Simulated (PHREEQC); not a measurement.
0.046 mol of Pyrite (FeS2) reacts with 1 kg of water holding 0.0059 mol/kgw MgCl2 at 25 °C by the database's rate law, with log area 0.5 (m² per mol), exponents 0.67, 0.5 (O2) and -0.11 (H+). Oxygen alone is held at its pressure in air (log pO2 = -0.68). The system is closed to CO2. No other solid was allowed to form.

The numbers come from PHREEQC with the ion-association model, phreeqc.dat.

### Question
Predict pH, dissolved Fe (mol/kgw) at time (s) = 60000, 151000, 239000, 3.79e7.

### Answer
```csv
time (s),pH,dissolved Fe (mol/kgw)
60000,5.02,3.59e-6
151000,4.67,8.25e-6
239000,4.49,1.25e-5
3.79e7,2.82,0.00125
```

Along this series the solution becomes supersaturated in solids that the run did not let form, among them Fe(OH)3(a).
